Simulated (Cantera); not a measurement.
An adiabatic, constant-volume homogeneous reactor starts with CH4 : O2 : N2 = 1 : 2.02 : 7.6 (molar parts), at 1073 K and 5.30 bar.

Detailed kinetics in Cantera: GRI-Mech 3.0 (53 species, 325 reactions).

One state of this run: T (K) = 2901; P (bar) = 14.7; x CH4 = <1e-12; x O2 = 0.0139; x C2H4 = <1e-12; x CH2 = <1e-12; x H2O2 = 1.10e-6; x CH2CO = <1e-12; x C2H = <1e-12. x: mole fraction; the columns are a selection and need not sum to one.

Q: Which value of t (s) does it belong to?
(A) 0.446
(B) 0.000316
(C) 0.000890
(D) 0.000112

A: A, 0.446
